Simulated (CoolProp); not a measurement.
The fluid at 384.69 K and 0.2 MPa expands adiabatically to 0.0705 MPa with isentropic efficiency 0.9. The same conditions are run with several fluids, on thermodynamics alone (safety and materials aside).

Model: reference Helmholtz-energy equation of state of each fluid (R134a: Tillner-Roth 1994; CF3OCH3 (HFE-143m): Akasaka 2012; R1233zd(E): Akasaka 2022; n-butane: Bücker 2006; neopentane: Lemmon 2006), in CoolProp.

```json
[
 {"fluid": "R134a", "work (kJ/kg)": "27.8", "final temperature (K)": "354.5", "final density (kg/m³)": "?"},
 {"fluid": "CF3OCH3 (HFE-143m)", "work (kJ/kg)": "28.4", "final temperature (K)": "356.2", "final density (kg/m³)": "?"},
 {"fluid": "R1233zd(E)", "work (kJ/kg)": "?", "final temperature (K)": "?", "final density (kg/m³)": "?"},
 {"fluid": "n-butane", "work (kJ/kg)": "48.9", "final temperature (K)": "?", "final density (kg/m³)": "1.39"},
 {"fluid": "neopentane", "work (kJ/kg)": "?", "final temperature (K)": "364.1", "final density (kg/m³)": "?"}
]
```

Task: Fill in the missing entries.

Result: 
- R134a, final density (kg/m³): 2.46
- CF3OCH3 (HFE-143m), final density (kg/m³): 2.40
- R1233zd(E), work (kJ/kg): 21.6
- R1233zd(E), final temperature (K): 358.6
- R1233zd(E), final density (kg/m³): 3.13
- n-butane, final temperature (K): 359.2
- neopentane, work (kJ/kg): 39.5
- neopentane, final density (kg/m³): 1.70
